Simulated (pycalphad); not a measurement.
All values are pycalphad results on the COST 507 light-alloy database (1999) (1 atm), not direct measurements. The data set is of 1999 and partly superseded. Amounts are mole fractions of atoms.

**Question.** Give the equilibrium state of Si-86.4Al-1C (at.%) at 977 °C.

**Answer.** 
```
T = 1250.00 K, P = 101325 Pa, N = 1 mol of atoms
G = -63373 J/mol, H = 40743 J/mol, S = 83.29 J/(mol K)  (SER reference)
chemical potentials (J/mol): Si -61615, Al -63567, C -68741
phase             fraction      x(Si)      x(Al)       x(C)
LIQUID              0.9775     0.1263     0.8737   1.57e-06
AL4SIC4             0.0225     0.1111     0.4444     0.4444
```

**Question.** Give the equilibrium state of Si-86.4Al-1C (at.%) at 1277 °C.

**Answer.** liquid, fraction 0.978, with 87.2 Al, 0.02 C at.%; AL8SIC7, fraction 0.022, with 50.0 Al, 43.8 C at.%.

Database names, with the compositions (at.%) that they take in these runs: AL8SIC7: Al 50 C 44 Si 6; AL4SIC4: Al 44 C 44 Si 11.
